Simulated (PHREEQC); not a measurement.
Part of a PHREEQC output (ion-association model, wateq4f.dat) (species under 1e-09 mol/kgw left out):

```
Initial solution 1.

-----------------------------Solution composition------------------------------

	Elements           Molality       Moles

	Cl                3.600e-04   3.600e-04
	Cu(2)             5.500e-02   5.500e-02
	Fe(3)             1.200e-04   1.200e-04
	N(5)              2.200e-01   2.200e-01

----------------------------Description of solution----------------------------

                                       pH  =   1.062      Charge balance
                                       pe  =   4.000
                        Activity of water  =   0.993
                 Ionic strength (mol/kgw)  =   2.757e-01
                       Mass of water (kg)  =   1.000e+00
                 Total alkalinity (eq/kg)  =  -1.102e-01
                       Temperature (°C)  =  14.00
                  Electrical balance (eq)  =   1.573e-14
 Percent error, 100*(Cat-|An|)/(Cat+|An|)  =   0.00
                               Iterations  =  14
                                  Total H  = 1.111224e+02
                                  Total O  = 5.616622e+01

----------------------------Distribution of species----------------------------

                                               Log       Log       Log    mole V
   Species          Molality    Activity  Molality  Activity     Gamma  cm³/mol

   H+              1.100e-01   8.670e-02    -0.959    -1.062    -0.103      0.00
   H2O             5.551e+01   9.934e-01     1.744    -0.003     0.000     18.03
Cl            3.600e-04
   Cl-             3.508e-04   2.426e-04    -3.455    -3.615    -0.160     (0)
   CuCl+           8.910e-06   6.222e-06    -5.050    -5.206    -0.156     (0)
   FeCl+2          2.598e-07   7.054e-08    -6.585    -7.152    -0.566     (0)
Cu(2)         5.500e-02
   Cu+2            5.499e-02   1.667e-02    -1.260    -1.778    -0.518     (0)
   CuCl+           8.910e-06   6.222e-06    -5.050    -5.206    -0.156     (0)
   CuOH+           2.735e-09   1.910e-09    -8.563    -8.719    -0.156     (0)
Fe(3)         1.200e-04
   Fe+3            1.178e-04   1.383e-05    -3.929    -4.859    -0.930     (0)
   FeOH+2          1.924e-06   5.222e-07    -5.716    -6.282    -0.566     (0)
   FeCl+2          2.598e-07   7.054e-08    -6.585    -7.152    -0.566     (0)
   Fe(OH)2+        1.760e-09   1.285e-09    -8.755    -8.891    -0.137     (0)
   Fe2(OH)2+4      1.470e-09   1.177e-11    -8.833   -10.929    -2.097     (0)
N(5)          2.200e-01
   NO3-            2.200e-01   1.475e-01    -0.658    -0.831    -0.174     (0)

------------------------------Saturation indices-------------------------------

  Phase               SI** log IAP   log K(287 K,   1 atm)

  Atacamite       -11.86     -3.99    7.86  Cu2(OH)3Cl
  Cu(OH)2          -8.73      0.34    9.07  Cu(OH)2
  Cu2(OH)3NO3     -10.94     -1.21    9.73  Cu2(OH)3NO3
  Fe(OH)2.7Cl.3    -0.04     -3.08   -3.04  Fe(OH)2.7Cl0.3
  Fe(OH)3(a)       -6.57     -1.68    4.89  Fe(OH)3
  Goethite         -1.09     -1.68   -0.59  FeOOH
  H2(g)           -10.12    -13.22   -3.10  H2
  H2O(g)           -1.81     -0.00    1.81  H2O
  Hematite         -0.21     -3.36   -3.14  Fe2O3
  Maghemite        -9.74     -3.36    6.39  Fe2O3
  Melanothallite  -13.08     -9.01    4.08  CuCl2
  O2(g)           -66.82    -69.62   -2.80  O2
  Tenorite         -7.70      0.34    8.05  CuO

**For a gas, SI = log10(fugacity). Fugacity = pressure * phi / 1 atm.
  For ideal gases, phi = 1.
```

Question: What share of the Cl does its main species hold, and what mean charge does dissolved Cl carry?

Answer: Cl- holds 97 % of the Cl; over all its species the charge per Cl is -0.95.

Precipitation was switched off in this run. Species that the database lacks are ignored. Away from 25 °C the constants follow the database's enthalpies or fits; those with neither stay at their 25 °C values. Rows of some solids may be left out of the saturation table. The pe isn't typed and stays at its default of 4, so the indices of metals, sulfur and redox gases mean little. Solids whose constants lack an enthalpy keep their 25 °C log K in the table.
